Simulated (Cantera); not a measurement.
What does this Cantera script print?

```python
import numpy as np
import cantera as ct

gas_names = """
    C CCL CCL2 CCL3 CCL4 CH CHCL CHCL3 CH2 CH2CL2 CH3 CH3CL CH4 C2 C2CL2 C2CL4 C2CL6 C2H C2HCL
    C2H2,acetylene C2H2,vinylidene C2H3,vinyl C2H4 C2H5 C2H6 C3 C3H3,propargyl C3H4,allene C3H4,propyne
    C3H4,cyclo- C3H5,allyl C3H6,propylene C3H6,cyclo- C3H7,n-propyl C3H7,i-propyl C3H8 C4 C4H2
    C4H4,1,3-cyclo- C4H6,butadiene C4H6,2-butyne C4H6,cyclo- C4H8,1-butene C4H8,cis2-buten
    C4H8,tr2-butene C4H8,isobutene C4H8,cyclo- C4H9,n-butyl C4H9,i-butyl C4H9,s-butyl C4H9,t-butyl
    C4H10,isobutane C4H10,n-butane C5 C5H6,1,3cyclo- C5H8,cyclo- C5H10,1-pentene C5H10,cyclo-
    C5H11,pentyl C5H11,t-pentyl C5H12,n-pentane C5H12,i-pentane CH3C(CH3)2CH3 C6H2 C6H5,phenyl C6H6
    C6H10,cyclo- C6H12,1-hexene C6H12,cyclo- C6H13,n-hexyl C7H7,benzyl C7H8 C7H14,1-heptene
    C7H15,n-heptyl C7H16,n-heptane C8H8,styrene C8H10,ethylbenz C8H16,1-octene C8H17,n-octyl
    C8H18,isooctane C8H18,n-octane C9H19,n-nonyl C10H8,naphthale C10H21,n-decyl C12H9,o-bipheny
    C12H10,bipheny CL CL2 H HCL H2 Si SiC SiC2 SiC4H12 SiCL SiCL2 SiCL3 SiCL4 SiH SiHCL3 SiH2 SiH2CL2
    SiH3 SiH3CL SiH4 Si2 Si2C Si3
""".split()
cond_names = """
    C(gr) C6H6(L) C7H8(L) C8H18(L),n-octa Si(cr) Si(L) SiC(b)
""".split()


def load(file, names, dense=False):
    # The tables refer to 1 bar. Condensed volumes are neglected.
    table = {s.name: s for s in ct.Species.list_from_file(file)}
    out = []
    for n in names:
        d = dict(table[n].input_data)
        d["thermo"] = dict(d["thermo"], **{"reference-pressure": 1e5})
        if dense:
            d["equation-of-state"] = {"model": "constant-volume", "density": "1e6 g/cm^3"}
        out.append(ct.Species.from_dict(d))
    return out


gas = ct.Solution(thermo="ideal-gas", species=load("nasa_gas.yaml", gas_names))
cond = {s.name: ct.Solution(thermo="fixed-stoichiometry", species=[s], name=s.name)
        for s in load("nasa_condensed.yaml", cond_names, dense=True)}
atoms = {
    '(CH3)2SiCl2': {'C': 2, 'H': 6, 'Si': 1, 'CL': 2},
    'C2H4': {'C': 2, 'H': 4},
    'H2': {'H': 2},
}
top_T = {'C(gr)': 4500, 'SiC(b)': 3050}  # K; cautious upper limits of use, not melting points


def equilibrate(T, P, feed):
    n = {}
    for name, mol in feed.items():
        for a, k in atoms[name].items():
            n[a] = n.get(a, 0.0) + k * mol
    gas.TPX = T, P, n
    mass = sum(n.values()) * gas.mean_molecular_weight
    gas.equilibrate("TP")
    valid = [c for c in cond.values() if c.min_temp <= T <= top_T.get(c.name, c.max_temp)]
    mix = ct.Mixture([(gas, mass / gas.mean_molecular_weight)] + [(c, 0.0) for c in valid])
    mix.T, mix.P = T, P
    mix.equilibrate("TP", solver="vcs", rtol=1e-11, max_steps=5000)
    return mix


results = []
feed = {'(CH3)2SiCl2': 1, 'C2H4': 0.01, 'H2': 77}  # mol
T = 2073  # K
for P in [100, 400, 1600, 6300, 25000, 100000]:
    mix = equilibrate(T, P, feed)
    results.append((T, P, feed, dict(zip(mix.species_names, mix.species_moles))))

top = {s: max(r[3][s] / sum(r[3][g] for g in gas_names) for r in results) for s in gas_names}
cols = sorted((s for s in top if top[s] > 0.001), key=lambda s: -top[s])[:7]
seen = [c for c in cond_names if any(r[3].get(c, 0) > 1e-12 for r in results)]
print("log10 of partial pressures in bar; condensed amounts in mol")
print(f"{'P/Pa':>10s}" + "".join(f"{s[:9]:>10s}" for s in cols + seen))
for T, P, feed, n in results:
    ng = sum(n[g] for g in gas_names)
    print(f"{P:10.4g}" + "".join(f"{np.log10(max(n[s] / ng * P / 1e5, 1e-99)):10.3f}" for s in cols)
          + "".join(f"{n.get(c, 0):10.4g}" for c in seen))
```

Result:

```
log10 of partial pressures in bar; condensed amounts in mol
      P/Pa        H2         H       HCL        Si        CL C2H2,acet     C(gr)    SiC(b)
       100    -3.051    -4.106    -4.661    -5.149    -5.848    -5.963     1.453    0.2888
       400    -2.428    -3.794    -4.033    -5.149    -5.531    -5.340    0.9923    0.8153
      1600    -1.816    -3.488    -3.419    -5.149    -5.222    -4.728    0.8767    0.9454
      6300    -1.217    -3.188    -2.818    -5.149    -4.921    -4.128    0.8453    0.9785
   2.5e+04    -0.616    -2.888    -2.216    -5.149    -4.620    -3.527    0.8314    0.9874
     1e+05    -0.013    -2.586    -1.612    -5.149    -4.318    -2.924    0.8073      0.99
```

Method: chemical equilibrium by Gibbs-energy minimisation in Cantera with the NASA 1993 tables (ideal gas, pure condensed phases). The feed counts by its element totals alone. The tables' values for SiCl are old estimates; treat these amounts as uncertain. Gases not in the tables: Si2H6 and higher silanes.
